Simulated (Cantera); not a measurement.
A Cantera script and what it prints.

```python
import numpy as np
import cantera as ct

gas_names = """
    KOH H2S H2O2 H K O3
""".split()
cond_names = """
    K2SO4(a) K2SO4(b) K2SO4(L) K2S(1) K2S(2) K2S(3) K2S(L) KOH(a) KOH(b) KOH(L)
""".split()


# ... load() reads the species with a 1 bar reference pressure and builds the phases ...
species = {s.name: s for s in load("nasa_gas.yaml", gas_names) + load("nasa_condensed.yaml", cond_names)}
# Each term lists the table entries of one substance; the one whose range holds T is used.
reactions = {
    'K2SO4 + 4 KOH(g) + 2 H2S(g) = 4 H2O2(g) + 3 K2S':
        [(-1, ['K2SO4(a)', 'K2SO4(b)', 'K2SO4(L)']), (-4, ['KOH']), (-2, ['H2S']), (4, ['H2O2']), (3, ['K2S(1)', 'K2S(2)', 'K2S(3)', 'K2S(L)'])],
    '3 KOH = 3 H(g) + 3 K(g) + O3(g)':
        [(-3, ['KOH(a)', 'KOH(b)', 'KOH(L)']), (3, ['H']), (3, ['K']), (1, ['O3'])],
}


def pick(names, T):
    return next(species[n] for n in names if species[n].thermo.min_temp <= T <= species[n].thermo.max_temp)


results = []
for label, terms in reactions.items():
    print(label)
    print("     T/K   dH/kJ  dS/(J/K)   dG/kJ   log10 K")
    for T in [1275, 1350, 1425, 1500, 1575]:
        used = [(nu, pick(names, T)) for nu, names in terms]
        dH = sum(nu * s.thermo.h(T) for nu, s in used) / 1e6
        dS = sum(nu * s.thermo.s(T) for nu, s in used) / 1e3
        dG = dH - T * dS / 1e3
        logK = -dG * 1e6 / (ct.gas_constant * T * np.log(10))
        results.append((label, T, dH, dS, dG, logK, [s.name for _, s in used]))
        print(f"{T:8g} {dH:8.1f} {dS:8.1f} {dG:8.1f} {logK:8.2f}")
```

It prints:

```
K2SO4 + 4 KOH(g) + 2 H2S(g) = 4 H2O2(g) + 3 K2S
     T/K   dH/kJ  dS/(J/K)   dG/kJ   log10 K
    1275    833.9   -164.4   1043.5   -42.75
    1350    801.6   -188.4   1056.0   -40.86
    1425    805.1   -185.9   1070.1   -39.22
    1500    808.6   -183.5   1083.9   -37.74
    1575    812.2   -181.2   1097.6   -36.40
3 KOH = 3 H(g) + 3 K(g) + O3(g)
     T/K   dH/kJ  dS/(J/K)   dG/kJ   log10 K
    1275   2229.8    665.5   1381.3   -56.59
    1350   2224.7    661.6   1331.5   -51.52
    1425   2219.7    658.0   1282.0   -46.99
    1500   2214.7    654.6   1232.8   -42.93
    1575   2209.8    651.4   1183.8   -39.26
```

Source: NASA polynomial tables (part measured, part estimated), evaluated in Cantera. Condensed species are held in their standard states even where they would react or evaporate.
